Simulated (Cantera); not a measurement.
## Reactions in the system H-Li-N

Cantera with NASA thermochemical tables; ideal gases at 1 bar, condensed phases pure. Values are per mole of reaction as written; species without (g) are pure solids or liquids, kept so even where they would boil at 1 bar.

Li₃N ⇌ 3 Li(g) + N(g)

```
T (K)  ΔH° (kJ)  ΔS° (J/K)  ΔG° (kJ)  log10 K
-----  --------  ---------  --------  -------
800      1106.1      493.1     711.6   -46.46
850      1103.9      490.5     687.0   -42.22
900      1101.5      487.7     662.6   -38.45
950      1098.9      484.9     638.2   -35.09
1000     1096.1      482.1     614.1   -32.07
```

3 H₂(g) + 2 Li₃N ⇌ 6 Li + 2 NH₃(g)

```json
[
 {"T (K)": "800", "ΔH° (kJ)": "239.7", "ΔS° (J/K)": "55.4", "ΔG° (kJ)": "195.4", "log10 K": "-12.76"},
 {"T (K)": "850", "ΔH° (kJ)": "236.5", "ΔS° (J/K)": "51.5", "ΔG° (kJ)": "192.7", "log10 K": "-11.84"},
 {"T (K)": "900", "ΔH° (kJ)": "232.9", "ΔS° (J/K)": "47.4", "ΔG° (kJ)": "190.2", "log10 K": "-11.04"},
 {"T (K)": "950", "ΔH° (kJ)": "229.0", "ΔS° (J/K)": "43.2", "ΔG° (kJ)": "188.0", "log10 K": "-10.34"},
 {"T (K)": "1000", "ΔH° (kJ)": "224.8", "ΔS° (J/K)": "38.9", "ΔG° (kJ)": "185.9", "log10 K": "-9.71"}
]
```
